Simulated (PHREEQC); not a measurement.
PHREEQC input (Pitzer model, pitzer.dat):

```
SOLUTION 1
  temp 20
  units mol/kgw
  pH 7 charge
  Cl 3.54
  Li 3.1
  K 0.44
  Si 9.4e-05
END
```

Output (species under 1e-10 mol/kgw left out):

```
Initial solution 1.

-----------------------------Solution composition------------------------------

	Elements           Molality       Moles

	Cl                3.540e+00   3.540e+00
	K                 4.400e-01   4.400e-01
	Li                3.100e+00   3.100e+00
	Si                9.400e-05   9.400e-05

----------------------------Description of solution----------------------------

                                       pH  =   6.109      Charge balance
                                       pe  =   4.000
    Specific Conductance (µS/cm,  20°C)  = 162117
                        Density (g/cm³)  =   1.08222
                               Volume (L)  =   1.07578
                        Activity of water  =   0.844
                 Ionic strength (mol/kgw)  =   3.540e+00
                       Mass of water (kg)  =   1.000e+00
                 Total alkalinity (eq/kg)  =   2.262e-16
                       Temperature (°C)  =  20.00
                  Electrical balance (eq)  =   6.076e-11
 Percent error, 100*(Cat-|An|)/(Cat+|An|)  =   0.00
                               Iterations  =  15
                         Gamma iterations  =   6
                      Osmotic coefficient  =   1.32661
                         Density of water  =   0.99820
                                  Total H  = 1.110128e+02
                                  Total O  = 5.550659e+01

----------------------------Distribution of species----------------------------

                                                    MacInnes  MacInnes
                                MacInnes       Log       Log       Log    mole V
   Species          Molality    Activity  Molality  Activity     Gamma  cm³/mol

   H+              2.307e-07   7.778e-07    -6.637    -6.109     0.528      0.00
   OH-             4.707e-08   7.431e-09    -7.327    -8.129    -0.802      1.20
   H2O             5.551e+01   8.443e-01     1.744    -0.073     0.000     18.05
Cl            3.540e+00
   Cl-             3.540e+00   2.006e+00     0.549     0.302    -0.247     19.50
K             4.400e-01
   K+              4.400e-01   5.331e-01    -0.357    -0.273     0.083     10.96
Li            3.100e+00
   Li+             3.100e+00   9.087e+00     0.491     0.958     0.467      0.04
Si            9.400e-05
   H4SiO4          9.382e-05   1.841e-04    -4.028    -3.735     0.293     52.53
   H3SiO4-         1.837e-07   2.915e-08    -6.736    -7.535    -0.799     29.50

------------------------------Saturation indices-------------------------------

  Phase               SI** log IAP   log K(293 K,   1 atm)

  Chalcedony        0.02     -3.59   -3.61  SiO2
  H2O(g)           -1.71     -0.07    1.63  H2O
  Quartz            0.47     -3.59   -4.05  SiO2
  SiO2(a)          -0.88     -3.59   -2.71  SiO2
  Sylvite          -0.82      0.03    0.84  KCl

**For a gas, SI = log10(fugacity). Fugacity = pressure * phi / 1 atm.
  For ideal gases, phi = 1.
```

No solid was allowed to form. In brines, pH and single-ion activities rest on the MacInnes convention. Rows of some solids may be left out of the saturation table. The pe isn't typed and stays at its default of 4, so the indices of metals, sulfur and redox gases mean little.
